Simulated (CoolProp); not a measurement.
The fluid at 455.69 K and 1.86 MPa (stagnation) flows isentropically through a choked orifice. The same conditions are run with several fluids, on thermodynamics alone (safety and materials aside).

The numbers come from the reference Helmholtz-energy equation of state of each fluid (R1123: Akasaka 2020; nitrogen: Span 2000; R124: de Vries 1995; propane: Lemmon 2009; ammonia: Gao 2020) in CoolProp.

Q: Rank R1123, nitrogen, R124, propane, ammonia by throat to inlet pressure ratio, highest first.

A: R124 (0.603), propane (0.594), R1123 (0.586), ammonia (0.551), nitrogen (0.527)

```tsv
fluid	mass flux (kg/(m² s))	throat temperature (K)
R1123	5550	430.8
nitrogen	3460	379.5
R124	7200	437.7
propane	4070	434.5
ammonia	2660	400.8
```
